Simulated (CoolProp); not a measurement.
20 sccm (0 °C, 1 atm) of nitrogen bubbles through liquid n-dodecane at 371.3 K and leaves saturated at a total pressure of 0.0309 MPa (ideal gas phase). Each further row changes one setting.

Model: reference Helmholtz-energy equation of state, Lemmon 2004, in CoolProp. It is a short technical equation, of lower accuracy than the large ones.

| case | vapour pressure (kPa) | mole fraction of vapour | delivery (mg/min) | delivery (sccm) | change of delivery for a bath 1 K warmer (%) |
|---|---|---|---|---|---|
| as stated | 1.86 | 0.0601 | 9.71 | 1.28 | 5.2 |
| bath temperature 376.3 K | 2.35 | 0.0760 | 12.5 | 1.65 | 5.1 |
| total pressure 0.0618 MPa | 1.86 | 0.0300 | 4.71 | 0.619 | 5.1 |
